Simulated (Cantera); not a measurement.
Input (Python, Cantera) and output of one run.

```python
import numpy as np
import cantera as ct

gas_names = """
    C CCL CCL2 CCL3 CCL4 CH CHCL CHCL3 CH2 CH2CL2 CH3 CH3CL CH4 C2 C2CL2 C2CL4 C2CL6 C2H C2HCL
    C2H2,acetylene C2H2,vinylidene C2H3,vinyl C2H4 C2H5 C2H6 C3 C3H3,propargyl C3H4,allene C3H4,propyne
    C3H4,cyclo- C3H5,allyl C3H6,propylene C3H6,cyclo- C3H7,n-propyl C3H7,i-propyl C3H8 C4 C4H2
    C4H4,1,3-cyclo- C4H6,butadiene C4H6,2-butyne C4H6,cyclo- C4H8,1-butene C4H8,cis2-buten
    C4H8,tr2-butene C4H8,isobutene C4H8,cyclo- C4H9,n-butyl C4H9,i-butyl C4H9,s-butyl C4H9,t-butyl
    C4H10,isobutane C4H10,n-butane C5 C5H6,1,3cyclo- C5H8,cyclo- C5H10,1-pentene C5H10,cyclo-
    C5H11,pentyl C5H11,t-pentyl C5H12,n-pentane C5H12,i-pentane CH3C(CH3)2CH3 C6H2 C6H5,phenyl C6H6
    C6H10,cyclo- C6H12,1-hexene C6H12,cyclo- C6H13,n-hexyl C7H7,benzyl C7H8 C7H14,1-heptene
    C7H15,n-heptyl C7H16,n-heptane C8H8,styrene C8H10,ethylbenz C8H16,1-octene C8H17,n-octyl
    C8H18,isooctane C8H18,n-octane C9H19,n-nonyl C10H8,naphthale C10H21,n-decyl C12H9,o-bipheny
    C12H10,bipheny CL CL2 H HCL H2 Si SiC SiC2 SiC4H12 SiCL SiCL2 SiCL3 SiCL4 SiH SiHCL3 SiH2 SiH2CL2
    SiH3 SiH3CL SiH4 Si2 Si2C Si3
""".split()
cond_names = """
    C(gr) C6H6(L) C7H8(L) C8H18(L),n-octa Si(cr) Si(L) SiC(b)
""".split()


def load(file, names, dense=False):
    # The tables refer to 1 bar. Condensed volumes are neglected.
    table = {s.name: s for s in ct.Species.list_from_file(file)}
    out = []
    for n in names:
        d = dict(table[n].input_data)
        d["thermo"] = dict(d["thermo"], **{"reference-pressure": 1e5})
        if dense:
            d["equation-of-state"] = {"model": "constant-volume", "density": "1e6 g/cm^3"}
        out.append(ct.Species.from_dict(d))
    return out


gas = ct.Solution(thermo="ideal-gas", species=load("nasa_gas.yaml", gas_names))
cond = {s.name: ct.Solution(thermo="fixed-stoichiometry", species=[s], name=s.name)
        for s in load("nasa_condensed.yaml", cond_names, dense=True)}
atoms = {
    '(CH3)2SiCl2': {'C': 2, 'H': 6, 'Si': 1, 'CL': 2},
    'C2H4': {'C': 2, 'H': 4},
    'H2': {'H': 2},
}
top_T = {'C(gr)': 4500, 'SiC(b)': 3050}  # K; cautious upper limits of use, not melting points


def equilibrate(T, P, feed):
    n = {}
    for name, mol in feed.items():
        for a, k in atoms[name].items():
            n[a] = n.get(a, 0.0) + k * mol
    gas.TPX = T, P, n
    mass = sum(n.values()) * gas.mean_molecular_weight
    gas.equilibrate("TP")
    valid = [c for c in cond.values() if c.min_temp <= T <= top_T.get(c.name, c.max_temp)]
    mix = ct.Mixture([(gas, mass / gas.mean_molecular_weight)] + [(c, 0.0) for c in valid])
    mix.T, mix.P = T, P
    mix.equilibrate("TP", solver="vcs", rtol=1e-11, max_steps=5000)
    return mix


results = []
P = 1400  # Pa
for T in [1923, 1998, 2073, 2148, 2223, 2298, 2373, 2448, 2523, 2598]:
    for m in [4.3, 7.3, 12, 21, 35, 58, 98, 170, 280, 470]:
        feed = {'(CH3)2SiCl2': 1, 'C2H4': 0.016, 'H2': m}  # mol
        mix = equilibrate(T, P, feed)
        results.append((T, P, feed, dict(zip(mix.species_names, mix.species_moles))))

for T, P, feed, n in results:
    print(f"{T:7g} {feed['H2']:10.4g}  " + (" + ".join(c for c in cond_names if n.get(c, 0) > 1e-12) or "gas only"))
```

It prints:

```
   1923        4.3  C(gr) + SiC(b)
   1923        7.3  C(gr) + SiC(b)
   1923         12  C(gr) + SiC(b)
   1923         21  C(gr) + SiC(b)
   1923         35  C(gr) + SiC(b)
   1923         58  C(gr) + SiC(b)
   1923         98  C(gr) + SiC(b)
   1923        170  C(gr) + SiC(b)
   1923        280  C(gr) + SiC(b)
   1923        470  C(gr) + SiC(b)
   1998        4.3  C(gr) + SiC(b)
   1998        7.3  C(gr) + SiC(b)
   1998         12  C(gr) + SiC(b)
   1998         21  C(gr) + SiC(b)
   1998         35  C(gr) + SiC(b)
   1998         58  C(gr) + SiC(b)
   1998         98  C(gr) + SiC(b)
   1998        170  C(gr) + SiC(b)
   1998        280  C(gr) + SiC(b)
   1998        470  C(gr) + SiC(b)
   2073        4.3  C(gr) + SiC(b)
   2073        7.3  C(gr) + SiC(b)
   2073         12  C(gr) + SiC(b)
   2073         21  C(gr) + SiC(b)
   2073         35  C(gr) + SiC(b)
   2073         58  C(gr) + SiC(b)
   2073         98  C(gr) + SiC(b)
   2073        170  C(gr) + SiC(b)
   2073        280  C(gr) + SiC(b)
   2073        470  C(gr) + SiC(b)
   2148        4.3  C(gr) + SiC(b)
   2148        7.3  C(gr) + SiC(b)
   2148         12  C(gr) + SiC(b)
   2148         21  C(gr) + SiC(b)
   2148         35  C(gr) + SiC(b)
   2148         58  C(gr) + SiC(b)
   2148         98  C(gr) + SiC(b)
   2148        170  C(gr) + SiC(b)
   2148        280  C(gr) + SiC(b)
   2148        470  SiC(b)
   2223        4.3  C(gr) + SiC(b)
   2223        7.3  C(gr) + SiC(b)
   2223         12  C(gr) + SiC(b)
   2223         21  C(gr) + SiC(b)
   2223         35  C(gr) + SiC(b)
   2223         58  C(gr) + SiC(b)
   2223         98  C(gr) + SiC(b)
   2223        170  C(gr) + SiC(b)
   2223        280  C(gr)
   2223        470  gas only
   2298        4.3  C(gr) + SiC(b)
   2298        7.3  C(gr) + SiC(b)
   2298         12  C(gr) + SiC(b)
   2298         21  C(gr) + SiC(b)
   2298         35  C(gr) + SiC(b)
   2298         58  C(gr) + SiC(b)
   2298         98  C(gr)
   2298        170  C(gr)
   2298        280  gas only
   2298        470  gas only
   2373        4.3  C(gr) + SiC(b)
   2373        7.3  C(gr) + SiC(b)
   2373         12  C(gr) + SiC(b)
   2373         21  C(gr) + SiC(b)
   2373         35  C(gr)
   2373         58  C(gr)
   2373         98  C(gr)
   2373        170  gas only
   2373        280  gas only
   2373        470  gas only
   2448        4.3  C(gr) + SiC(b)
   2448        7.3  C(gr)
   2448         12  C(gr)
   2448         21  C(gr)
   2448         35  C(gr)
   2448         58  C(gr)
   2448         98  C(gr)
   2448        170  gas only
   2448        280  gas only
   2448        470  gas only
   2523        4.3  C(gr)
   2523        7.3  C(gr)
   2523         12  C(gr)
   2523         21  C(gr)
   2523         35  C(gr)
   2523         58  C(gr)
   2523         98  gas only
   2523        170  gas only
   2523        280  gas only
   2523        470  gas only
   2598        4.3  C(gr)
   2598        7.3  C(gr)
   2598         12  C(gr)
   2598         21  C(gr)
   2598         35  C(gr)
   2598         58  gas only
   2598         98  gas only
   2598        170  gas only
   2598        280  gas only
   2598        470  gas only
```

Cantera equilibrium calculation (NASA polynomials, part measured and part estimated; ideal gas, pure solids and liquids). The feed counts by its element totals alone. The tables' values for SiCl3 are old estimates.
